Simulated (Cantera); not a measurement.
Input (Python, Cantera) and output of one run.

```python
import numpy as np
import cantera as ct

gas_names = """
    C3H8 CS2 C2H6 Pb
""".split()
cond_names = """
    PbS(s) PbS(L)
""".split()


def load(file, names, dense=False):
    # The tables refer to 1 bar. Condensed volumes are neglected.
    table = {s.name: s for s in ct.Species.list_from_file(file)}
    out = []
    for n in names:
        d = dict(table[n].input_data)
        d["thermo"] = dict(d["thermo"], **{"reference-pressure": 1e5})
        if dense:
            d["equation-of-state"] = {"model": "constant-volume", "density": "1e6 g/cm^3"}
        out.append(ct.Species.from_dict(d))
    return out


species = {s.name: s for s in load("nasa_gas.yaml", gas_names) + load("nasa_condensed.yaml", cond_names)}
# Each term lists the table entries of one substance; the one whose range holds T is used.
reactions = {
    '3 C3H8(g) + 2 PbS = CS2(g) + 4 C2H6(g) + 2 Pb(g)':
        [(-3, ['C3H8']), (-2, ['PbS(s)', 'PbS(L)']), (1, ['CS2']), (4, ['C2H6']), (2, ['Pb'])],
}


def pick(names, T):
    return next(species[n] for n in names if species[n].thermo.min_temp <= T <= species[n].thermo.max_temp)


results = []
for label, terms in reactions.items():
    print(label)
    print("     T/K   dH/kJ  dS/(J/K)   dG/kJ   log10 K")
    for T in [598, 698, 798, 898, 998, 1098, 1198, 1298, 1398, 1498, 1598]:
        used = [(nu, pick(names, T)) for nu, names in terms]
        dH = sum(nu * s.thermo.h(T) for nu, s in used) / 1e6
        dS = sum(nu * s.thermo.s(T) for nu, s in used) / 1e3
        dG = dH - T * dS / 1e3
        logK = -dG * 1e6 / (ct.gas_constant * T * np.log(10))
        results.append((label, T, dH, dS, dG, logK, [s.name for _, s in used]))
        print(f"{T:8g} {dH:8.1f} {dS:8.1f} {dG:8.1f} {logK:8.2f}")
```

Output:

```
3 C3H8(g) + 2 PbS = CS2(g) + 4 C2H6(g) + 2 Pb(g)
     T/K   dH/kJ  dS/(J/K)   dG/kJ   log10 K
     598    673.2    490.6    379.8   -33.17
     698    669.2    484.5    331.0   -24.77
     798    665.1    479.0    282.8   -18.51
     898    660.8    473.9    235.2   -13.68
     998    656.4    469.3    188.0    -9.84
    1098    651.8    464.9    141.3    -6.72
    1198    647.0    460.7     95.1    -4.14
    1298    642.1    456.8     49.2    -1.98
    1398    599.3    425.8      4.0    -0.15
    1498    593.0    421.4    -38.4     1.34
    1598    586.7    417.4    -80.3     2.62
```

Cantera with NASA thermochemical tables; ideal gases at 1 bar, condensed phases pure. Condensed species are held in their standard states even where they would react or evaporate.
